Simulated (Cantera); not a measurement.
## Reactions in the system C-F-H-Pb

Standard-state values (1 bar) from the NASA 1993 polynomials, evaluated with Cantera. Values are per mole of reaction as written; species without (g) are pure solids or liquids, kept so even where they would boil at 1 bar.

6 Pb(g) + 5 CH4(g) + 4 CHF3(g) → 3 C3H8(g) + 6 PbF2

```csv
T (K),ΔH° (kJ),ΔS° (J/K),ΔG° (kJ),log10 K
398,-2385.5,-1489.7,-1792.6,235.26
423,-2381.3,-1479.5,-1755.5,216.78
448,-2377.1,-1469.7,-1718.6,200.38
473,-2372.7,-1460.1,-1682.0,185.75
498,-2368.2,-1450.9,-1645.6,172.61
523,-2363.6,-1442.0,-1609.5,160.74
548,-2359.1,-1433.4,-1573.5,149.98
573,-2354.4,-1425.2,-1537.8,140.18
598,-2339.7,-1399.9,-1502.5,131.24
623,-2330.4,-1384.7,-1467.7,123.06
648,-2319.1,-1367.0,-1433.3,115.53
```
